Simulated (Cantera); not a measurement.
Adiabatic ignition

An adiabatic, constant-volume homogeneous reactor starts with 7.82 % CH4, 0.328 % C2H6, 19.3 % O2, 72.5 % N2, at 1325 K and 1.30 bar.

Detailed kinetics in Cantera: GRI-Mech 3.0 (53 species, 325 reactions).

```
t (s)     T (K)  P (bar)   x CH4   x C2H6    x O2    x H2O2     x CH3   x CH2CO      x H2
--------  -----  -------  ------  -------  ------  --------  --------  --------  --------
2.00e-6    1325     1.30  0.0782  0.00328   0.193  2.99e-11   3.51e-7    <1e-12  8.12e-10
7.29e-6    1325     1.30  0.0782  0.00328   0.193  3.95e-10   1.28e-6    <1e-12   6.06e-9
2.65e-5    1325     1.30  0.0782  0.00328   0.193   5.25e-9   4.71e-6    <1e-12   6.26e-8
9.67e-5    1325     1.30  0.0782  0.00327   0.193   6.73e-8   1.74e-5  1.04e-10   9.52e-7
0.000352   1325     1.30  0.0781  0.00324   0.193   4.76e-7   5.80e-5   2.85e-8   2.32e-5
0.00128    1333     1.31  0.0768  0.00315   0.192   2.01e-6  0.000106   3.54e-6  0.000365
0.00468    2827     2.87  <1e-12   <1e-12  0.0312   5.37e-7    <1e-12    <1e-12    0.0111
0.0170     2827     2.87  <1e-12   <1e-12  0.0311   5.37e-7    <1e-12    <1e-12    0.0111
0.0620     2827     2.87  <1e-12   <1e-12  0.0311   5.37e-7    <1e-12    <1e-12    0.0111
0.226      2827     2.87  <1e-12   <1e-12  0.0311   5.37e-7    <1e-12    <1e-12    0.0111
0.823      2827     2.87  <1e-12   <1e-12  0.0311   5.37e-7    <1e-12    <1e-12    0.0111
3.00       2827     2.87  <1e-12   <1e-12  0.0311   5.37e-7    <1e-12    <1e-12    0.0111
```
x: mole fraction; the columns are a selection and need not sum to one.

The time of steepest temperature rise comes out as 2.47 ms and the temperature at 3.00 s is 2827 K. The equilibrium temperature is 2827 K and the x(CH4) at 3.00 s comes out as <1e-12 (gas-phase equilibrium <1e-12). The x(C2H6) at 3.00 s is <1e-12 (gas-phase equilibrium <1e-12) and the x(O2) at 3.00 s is 0.0311 (gas-phase equilibrium 0.0311).
